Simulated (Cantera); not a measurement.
Cantera with NASA thermochemical tables; ideal gases at 1 bar, condensed phases pure. Values are per mole of reaction as written; species without (g) are pure solids or liquids, kept so even where they would boil at 1 bar. TiO: taken at fixed stoichiometry.

2 NO(g) + 2 Ti ⇌ 2 TiO + N2(g), with ΔH° = -1267.9 kJ and ΔS° = -221.8 J/K at 300 K.

Task: How far is the shortcut ΔG° ≈ ΔH°(300 K) − T·ΔS°(300 K) from the full temperature-dependent value at 748, 948, 1148, 1348, 1548, 1748, 1948, 2148, 2348, 2548, 2748 K?

Result: 
| T (K) | shortcut (kJ) | full (kJ) | difference (kJ) | difference in log10 K | condensed phases |
|---|---|---|---|---|---|
| 748 | -1102.0 | -1103.5 | 1.5 | -0.10 | Ti(α), TiO(s) |
| 948 | -1057.7 | -1061.1 | 3.4 | -0.19 | Ti(α), TiO(s) |
| 1148 | -1013.3 | -1019.4 | 6.1 | -0.28 | Ti(α), TiO(s) |
| 1348 | -969.0 | -977.6 | 8.6 | -0.33 | Ti(β), TiO(s) |
| 1548 | -924.6 | -937.5 | 12.9 | -0.44 | Ti(β), TiO(s) |
| 1748 | -880.2 | -898.4 | 18.1 | -0.54 | Ti(β), TiO(s) |
| 1948 | -835.9 | -859.9 | 24.0 | -0.64 | Ti(l), TiO(s) |
| 2148 | -791.5 | -824.2 | 32.7 | -0.80 | Ti(l), TiO(l) |
| 2348 | -747.2 | -791.7 | 44.5 | -0.99 | Ti(l), TiO(l) |
| 2548 | -702.8 | -759.2 | 56.4 | -1.16 | Ti(l), TiO(l) |
| 2748 | -658.5 | -726.8 | 68.3 | -1.30 | Ti(l), TiO(l) |
The shortcut ignores heat capacities and the phase changes listed.
